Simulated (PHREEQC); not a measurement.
Consider water at 25 °C with 0.053 mol/kgw H3PO4, 4e-05 mol/kgw Na2CO3 and 5.1e-05 mol/kgw KCl. Closed to the air; pH follows from the charge balance.

All values are PHREEQC results (ion-association model, wateq4f.dat), not measurements.

Precipitation was switched off in this run.

**Question.** Estimate the pH, ionic strength.

**Answer.** pH 1.81; ionic strength 0.0176 mol/kgw.

**Question.** In which forms is P present?

**Answer.** H3PO4 67 %, H2PO4- 33 % of the P.

H3PO4, which wateq4f.dat lacks, is added to it with the constant of phreeqc.dat.
